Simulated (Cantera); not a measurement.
Feed: 1 mol CO, 0.55 mol NH3, 4.6 mol H2, held at 2273.15 K and 14000 Pa.

Equilibrium computed with Cantera from the NASA thermochemical tables; the gas is ideal and each condensed phase is pure. Candidate condensed phases: C, C6H6, C7H8, C8H18, H2O; 136 gas species. Equilibrium is a limit: real reactors are often held back by kinetics, nucleation or transport.

Base state: H2 0.792, CO 0.148, N2 0.0406, H 0.0200, H2O 7.32e-5, HCN 6.89e-5 (mole fractions); condensed: gas only.

**Question.** What changes in the equilibrium state with this change: NH3 from 0.55 to 0.32 mol?

**Answer.** 
```json
[
 {"species": "H2", "before": "0.792", "after": "0.796"},
 {"species": "CO", "before": "0.148", "after": "0.159"},
 {"species": "N2", "before": "0.0406", "after": "0.0254"},
 {"species": "H", "before": "0.0200", "after": "0.0200"},
 {"species": "HCN", "before": "6.89e-5", "after": "6.36e-5"},
 {"species": "H2O", "before": "7.32e-5", "after": "6.78e-5"}
]
```
